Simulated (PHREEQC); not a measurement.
Make-up at 25 °C: 170 mmol/kgw Mg(NO3)2. Closed to the air; pH follows from the charge balance.

The numbers come from PHREEQC with the ion-association model, wateq4f.dat.

```json
[
 {"quantity": "MgOH+ (mol/kgw)", "before": "5.54e-7", "after": "1.76e-7"},
 {"quantity": "SI of Brucite (Mg(OH)2)", "before": "-5.46", "after": "-5.54"}
]
```

What was changed between the two runs?
A) diluted 10-fold with water
B) temperature from 25 to 30 °C
C) temperature from 25 to 50 °C
D) temperature from 25 to 10 °C
E) temperature from 25 to 40 °C

A, diluted 10-fold with water

Precipitation was switched off in this run.
